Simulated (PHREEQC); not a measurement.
PHREEQC input (ion-association model, wateq4f.dat):

```
SOLUTION_SPECIES
  PO4-3 + 3H+ = H3PO4  # constants of phreeqc.dat
    -log_k 21.721
    -delta_h -10.1 kJ
SOLUTION 1
  temp 21
  units mmol/kgw
  pH 7 charge
  P 42
  Na 126
END
```

Output (species under 1e-10 mol/kgw left out):

```
Initial solution 1.

-----------------------------Solution composition------------------------------

	Elements           Molality       Moles

	Na                1.260e-01   1.260e-01
	P                 4.200e-02   4.200e-02

----------------------------Description of solution----------------------------

                                       pH  =  12.089      Charge balance
                                       pe  =   4.000
                        Activity of water  =   0.997
                 Ionic strength (mol/kgw)  =   2.246e-01
                       Mass of water (kg)  =   1.000e+00
                 Total alkalinity (eq/kg)  =   8.400e-02
                       Temperature (°C)  =  21.00
                  Electrical balance (eq)  =  -2.166e-11
 Percent error, 100*(Cat-|An|)/(Cat+|An|)  =  -0.00
                               Iterations  =  12
                                  Total H  = 1.110382e+02
                                  Total O  = 5.568710e+01

----------------------------Distribution of species----------------------------

                                               Log       Log       Log    mole V
   Species          Molality    Activity  Molality  Activity     Gamma  cm³/mol

   OH-             1.288e-02   9.003e-03    -1.890    -2.046    -0.156     (0)
   H2O             5.551e+01   9.969e-01     1.744    -0.001     0.000     18.05
Na            1.260e-01
   Na+             1.252e-01   9.252e-02    -0.903    -1.034    -0.131     (0)
   NaHPO4-         8.448e-04   6.255e-04    -3.073    -3.204    -0.131     (0)
P             4.200e-02
   PO4-3           2.912e-02   1.771e-03    -1.536    -2.752    -1.216     (0)
   HPO4-2          1.203e-02   3.467e-03    -1.920    -2.460    -0.540     (0)
   NaHPO4-         8.448e-04   6.255e-04    -3.073    -3.204    -0.131     (0)
   H2PO4-          6.280e-08   4.649e-08    -7.202    -7.333    -0.131     (0)

------------------------------Saturation indices-------------------------------

  Phase               SI** log IAP   log K(294 K,   1 atm)

  H2(g)           -32.18    -35.31   -3.13  H2
  H2O(g)           -1.62     -0.00    1.61  H2O
  O2(g)           -20.21    -23.07   -2.86  O2

**For a gas, SI = log10(fugacity). Fugacity = pressure * phi / 1 atm.
  For ideal gases, phi = 1.
```

No solid was allowed to form. Species that the database lacks are ignored. H3PO4, which wateq4f.dat lacks, is added to it with the constant of phreeqc.dat. Rows of some solids may be left out of the saturation table. The pe isn't typed and stays at its default of 4, so the indices of metals, sulfur and redox gases mean little.
